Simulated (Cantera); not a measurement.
Cantera with NASA thermochemical tables; ideal gases at 1 bar, condensed phases pure. Values are per mole of reaction as written; species without (g) are pure solids or liquids, kept so even where they would boil at 1 bar.

Task: Between 975 and 1475 K, where is each reaction favourable under standard conditions?
- 6 LiOH ⇌ O3(g) + 6 Li + 3 H2O(g)

Result: 
- 6 LiOH ⇌ O3(g) + 6 Li + 3 H2O(g): ΔG° is 1665 kJ at 975 K and 1433 kJ at 1475 K; it stays positive (K < 1). ΔH° is 2073 kJ and ΔS° 434 J/K at 1475 K.
